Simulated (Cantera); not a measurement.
Input: 1 mol Ti(NMe₂)₄, 0.29 mol C₃H₈, 17 mol N₂, held at 1527 °C and 23.0 mbar.

Cantera equilibrium calculation (NASA polynomials, part measured and part estimated; ideal gas, pure solids and liquids). Candidate condensed phases: C, C₆H₆, C₇H₈, C₈H₁₈, Ti, TiC, TiN; 93 gas species. The feed counts by its element totals alone. TiC: taken at fixed stoichiometry. Equilibrium is a limit: real reactors are often held back by kinetics, nucleation or transport.

Base state: N₂ 0.589, H₂ 0.407, HCN 0.00300, H 0.00151, HNC 0.000114, C₂H₂ (acetylene) 7.13e-5 (mole fractions); condensed: C(graphite) + TiC(s).

Task: What changes in the equilibrium state with this change: Ti(NMe₂)₄ replaced by Ti(OiPr)₄?

Result: 
```csv
species,before,after
N₂,0.589,0.468
H₂,0.407,0.417
CO,0,0.111
HCN,0.00300,0.00271
HNC,0.000114,0.000103
C₂H₂ (acetylene),7.13e-5,7.31e-5
"C(graphite), mol",7.76,7.76
"TiC(s), mol",1.00,1.00
```
Further candidate phases: H₂O, TiO, TiO₂, Ti₂O₃, Ti₃O₅, Ti₄O₇.

Task: What changes in the equilibrium state with this change: Ti(NMe₂)₄ replaced by Ti?

Result: 
| species | before | after |
|---|---|---|
| N₂ | 0.589 | 0.935 |
| H₂ | 0.407 | 0.0636 |
| H | 0.00151 | 0.000596 |
| HCN | 0.00300 | 0.000345 |
| C₂H₂ (acetylene) | 7.13e-5 | 5.93e-7 |
| HNC | 0.000114 | 1.31e-5 |
| C(graphite), mol | 7.76 | 0 |
| TiC(s), mol | 1.00 | 0.863 |
| TiN(s), mol | 0 | 0.137 |
Mutual solubility and eutectic melting of coexisting phases are not modelled. TiN, TiC: taken at fixed stoichiometry. Condensed phases not in the tables: solid solutions among these carbides, nitrides and lower oxides.
